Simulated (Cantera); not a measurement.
Input (Python, Cantera):

```python
import numpy as np
import cantera as ct

gas = ct.Solution("gri30.yaml")
gas.TPX = 998, 160000, {'C2H4': 0.0042, 'O2': 0.019, 'N2': 1}
reactor = ct.IdealGasConstPressureReactor(gas, energy="off", clone=False)
net = ct.ReactorNet([reactor])
net.rtol, net.atol = 1e-08, 1e-18
show = ['C2H4', 'O2', 'OH', 'C2H6', 'CH2CO', 'C2H2', 'CH4']
times = np.geomspace(0.0001, 100, 12)

steps = ct.SolutionArray(gas, extra=["t"])
rows = []
print(f"{'t/s':>10s}{'T/K':>9s}{'P/Pa':>11s}" + "".join(f"{s:>11s}" for s in show))
for t in times:
    while net.time < t:
        t_next = net.step()
        steps.append(gas.state, t=t_next)
    rows.append([np.interp(t, steps.t, y) for y in (steps.T, steps.P, *steps(*show).X.T)])
    print(f"{t:10.3e}{rows[-1][0]:9.1f}{rows[-1][1]:11.4g}" + "".join(f"{x:11.3e}" for x in rows[-1][2:]))
rate = np.gradient(steps.T, steps.t)
print("integrator steps:", len(steps.t))
if steps.T.max() > steps.T[0] + 200:
    print(f"time of steepest temperature rise: {steps.t[rate.argmax()]:.4e} s")
gas.TPX = 998, 160000, {'C2H4': 0.0042, 'O2': 0.019, 'N2': 1}
gas.equilibrate("TP")
print(f"equilibrium (TP): T = {gas.T:.1f} K  " + "  ".join(f"{s} {gas[s].X[0]:.3e}" for s in show))
```

It prints:

```
       t/s      T/K       P/Pa       C2H4         O2         OH       C2H6      CH2CO       C2H2        CH4
 1.000e-04    998.0    1.6e+05  4.105e-03  1.857e-02  1.433e-17  1.004e-27  2.035e-16  4.807e-12  1.128e-18
 3.511e-04    998.0    1.6e+05  4.105e-03  1.857e-02  1.578e-17  2.161e-26  8.891e-16  1.688e-11  1.790e-17
 1.233e-03    998.0    1.6e+05  4.105e-03  1.857e-02  1.793e-17  5.535e-25  3.501e-15  5.927e-11  2.338e-16
 4.329e-03    998.0    1.6e+05  4.105e-03  1.857e-02  2.468e-17  1.809e-23  1.496e-14  2.081e-10  2.813e-15
 1.520e-02    998.0    1.6e+05  4.105e-03  1.857e-02  4.336e-17  4.822e-22  7.693e-14  7.307e-10  2.846e-14
 5.337e-02    998.0    1.6e+05  4.105e-03  1.857e-02  1.009e-16  1.133e-20  4.930e-13  2.565e-09  2.491e-13
 1.874e-01    998.0    1.6e+05  4.105e-03  1.857e-02  8.379e-16  1.122e-18  7.087e-12  9.008e-09  3.986e-12
 6.579e-01    998.0    1.6e+05  4.105e-03  1.857e-02  1.715e-12  1.544e-12  1.003e-08  3.204e-08  5.389e-09
 2.310e+00    998.0    1.6e+05  9.601e-15  7.532e-03  9.404e-08  6.972e-15  1.467e-12  2.696e-17  1.060e-08
 8.111e+00    998.0    1.6e+05  1.450e-26  6.423e-03  5.750e-08  3.365e-27  1.878e-19  3.467e-26  3.384e-15
 2.848e+01    998.0    1.6e+05  1.632e-34  6.267e-03  1.627e-08  1.220e-38  1.593e-26  1.095e-28  2.398e-21
 1.000e+02    998.0    1.6e+05  8.493e-36  6.255e-03  7.935e-09  1.911e-43  1.786e-30  4.781e-29  7.227e-26
integrator steps: 2512
equilibrium (TP): T = 998.0 K  C2H4 2.699e-70  O2 6.252e-03  OH 1.174e-08  C2H6 8.161e-81  CH2CO 5.690e-52  C2H2 4.635e-62  CH4 1.790e-44
```

Detailed kinetics in Cantera: GRI-Mech 3.0 (53 species, 325 reactions). GRI-Mech 3.0 was tuned for natural gas; its chemistry of ethylene as a main component is partial and can be far from experiment. Below about 1000 K GRI-Mech 3.0 lacks low-temperature oxidation paths.
